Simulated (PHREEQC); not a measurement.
PHREEQC input (ion-association model, phreeqc.dat):

```
SOLUTION 1
  temp 59
  units mol/kgw
  pH 7 charge
  F 0.004
  B 0.00336
  Na 0.00168
END
```

Output (species under 1e-08 mol/kgw left out):

```
Initial solution 1.

-----------------------------Solution composition------------------------------

	Elements           Molality       Moles

	B                 3.360e-03   3.360e-03
	F                 4.000e-03   4.000e-03
	Na                1.680e-03   1.680e-03

----------------------------Description of solution----------------------------

                                       pH  =   3.504      Charge balance
                                       pe  =   4.000
    Specific Conductance (µS/cm,  59°C)  = 530
                        Density (g/cm³)  =   0.98387
                               Volume (L)  =   1.01671
                        Activity of water  =   1.000
                 Ionic strength (mol/kgw)  =   2.008e-03
                       Mass of water (kg)  =   1.000e+00
                 Total alkalinity (eq/kg)  =  -2.320e-03
                       Temperature (°C)  =  59.00
                  Electrical balance (eq)  =   1.327e-14
 Percent error, 100*(Cat-|An|)/(Cat+|An|)  =   0.00
                               Iterations  =  11
                                  Total H  = 1.110238e+02
                                  Total O  = 5.551577e+01

----------------------------Distribution of species----------------------------

                                               Log       Log       Log    mole V
   Species          Molality    Activity  Molality  Activity     Gamma  cm³/mol

   H+              3.293e-04   3.134e-04    -3.482    -3.504    -0.022      0.00
   H2O             5.551e+01   9.999e-01     1.744    -0.000     0.000     18.31
B             3.360e-03
   H3BO3           3.067e-03   3.068e-03    -2.513    -2.513     0.000     41.04
   BF2(OH)2-       1.492e-04   1.415e-04    -3.826    -3.849    -0.023     (0)
   BF4-            9.385e-05   8.900e-05    -4.028    -4.051    -0.023     (0)
   BF3OH-          4.738e-05   4.493e-05    -4.324    -4.347    -0.023     (0)
   BF(OH)3-        2.863e-06   2.716e-06    -5.543    -5.566    -0.023     (0)
   H2BO3-          1.037e-08   9.834e-09    -7.984    -8.007    -0.023     (0)
F             4.000e-03
   F-              1.704e-03   1.615e-03    -2.769    -2.792    -0.023     -1.75
   HF              1.454e-03   1.455e-03    -2.837    -2.837     0.000     13.54
   BF2(OH)2-       1.492e-04   1.415e-04    -3.826    -3.849    -0.023     (0)
   BF4-            9.385e-05   8.900e-05    -4.028    -4.051    -0.023     (0)
   BF3OH-          4.738e-05   4.493e-05    -4.324    -4.347    -0.023     (0)
   HF2-            1.088e-05   1.032e-05    -4.963    -4.986    -0.023     22.63
   BF(OH)3-        2.863e-06   2.716e-06    -5.543    -5.566    -0.023     (0)
   NaF             1.479e-06   1.480e-06    -5.830    -5.830     0.000      8.13
Na            1.680e-03
   Na+             1.679e-03   1.593e-03    -2.775    -2.798    -0.023     -0.28
   NaF             1.479e-06   1.480e-06    -5.830    -5.830     0.000      8.13

------------------------------Saturation indices-------------------------------

  Phase               SI** log IAP   log K(332 K,   1 atm)

  H2(g)           -15.15    -18.29   -3.14  H2
  H2O(g)           -0.73     -0.00    0.73  H2O
  O2(g)           -42.89    -45.95   -3.06  O2

**For a gas, SI = log10(fugacity). Fugacity = pressure * phi / 1 atm.
  For ideal gases, phi = 1.
```

This is a speciation only: nothing precipitates in the calculation. Species that the database lacks are ignored. Constants without temperature data keep their 25 °C values here. Real BF4- forms and hydrolyses slowly; the run takes it at equilibrium. Rows of some solids may be left out of the saturation table. The pe isn't typed and stays at its default of 4, so the indices of metals, sulfur and redox gases mean little. The printed conductance leaves out ions that have no diffusion coefficient in the database. Solids whose constants lack an enthalpy keep their 25 °C log K in the table.
